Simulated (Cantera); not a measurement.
A freely propagating, adiabatic, planar premixed flame of C₂H₆ : O₂ : N₂ = 1 : 3.72 : 14 (molar parts), equivalence ratio 0.94, unburnt at 300 K and 1.00 bar; mixture-averaged transport, grid criteria slope 0.08 and curve 0.16, no radiation.

Cantera simulation using GRI-Mech 3.0 (53 species, 325 reactions); the numbers are that mechanism's predictions, not measurements. Burning velocities carry a grid error of a few per cent, more on coarse grids.

What does this change do: inlet temperature 300 to 400 K?


```
quantity                     before      after
------------------------  ---------  ---------
laminar burning velocity  40.6 cm/s  64.7 cm/s
thermal thickness          0.391 mm   0.354 mm
peak x(CH₂CO)              0.000752   0.000818
peak x(H)                   0.00621    0.00712
peak x(HCN)                 2.07e-6    2.43e-6
peak x(CH₃)                 0.00221    0.00258
```

What does this change do: 0.2 parts CO2 added?


| quantity | before | after |
|---|---|---|
| laminar burning velocity | 40.6 cm/s | 38.0 cm/s |
| thermal thickness | 0.391 mm | 0.410 mm |
| peak x(CH₂CO) | 0.000752 | 0.000738 |
| peak x(H) | 0.00621 | 0.00574 |
| peak x(HCN) | 2.07e-6 | 1.85e-6 |
| peak x(CH₃) | 0.00221 | 0.00205 |
